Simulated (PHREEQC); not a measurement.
Part of a PHREEQC output (ion-association model, phreeqc.dat) (species under 1e-09 mol/kgw left out):

```
Initial solution 1.

-----------------------------Solution composition------------------------------

	Elements           Molality       Moles

	B                 5.600e-03   5.600e-03
	S(6)              1.400e-02   1.400e-02

----------------------------Description of solution----------------------------

                                       pH  =   1.764      Charge balance
                                       pe  =   4.000
    Specific Conductance (µS/cm,  40°C)  = 9888
                        Density (g/cm³)  =   0.99326
                               Volume (L)  =   1.00851
                        Activity of water  =   0.999
                 Ionic strength (mol/kgw)  =   2.519e-02
                       Mass of water (kg)  =   1.000e+00
                 Total alkalinity (eq/kg)  =  -2.800e-02
                       Temperature (°C)  =  40.00
                  Electrical balance (eq)  =  -3.740e-11
 Percent error, 100*(Cat-|An|)/(Cat+|An|)  =  -0.00
                               Iterations  =   9
                                  Total H  = 1.110572e+02
                                  Total O  = 5.557902e+01

----------------------------Distribution of species----------------------------

                                               Log       Log       Log    mole V
   Species          Molality    Activity  Molality  Activity     Gamma  cm³/mol

   H+              1.959e-02   1.720e-02    -1.708    -1.764    -0.056      0.00
   H2O             5.551e+01   9.993e-01     1.744    -0.000     0.000     18.16
B             5.600e-03
   H3BO3           5.600e-03   5.633e-03    -2.252    -2.249     0.003     40.18
S(6)          1.400e-02
   HSO4-           8.407e-03   7.191e-03    -2.075    -2.143    -0.068     41.14
   SO4-2           5.593e-03   3.042e-03    -2.252    -2.517    -0.265     16.33

------------------------------Saturation indices-------------------------------

  Phase               SI** log IAP   log K(313 K,   1 atm)

  H2(g)           -11.61    -14.74   -3.13  H2
  H2O(g)           -1.14     -0.00    1.14  H2O
  O2(g)           -55.31    -58.29   -2.98  O2

**For a gas, SI = log10(fugacity). Fugacity = pressure * phi / 1 atm.
  For ideal gases, phi = 1.
```

Problem. What share of the S does its main species hold, and what mean charge does dissolved S carry?

Solution. HSO4- holds 60 % of the S; over all its species the charge per S is -1.40.

No solid was allowed to form. Complexes and solids missing from the database can't appear. Constants without temperature data keep their 25 °C values here. Rows of some solids may be left out of the saturation table. The pe isn't typed and stays at its default of 4, so the indices of metals, sulfur and redox gases mean little. Solids whose constants lack an enthalpy keep their 25 °C log K in the table.
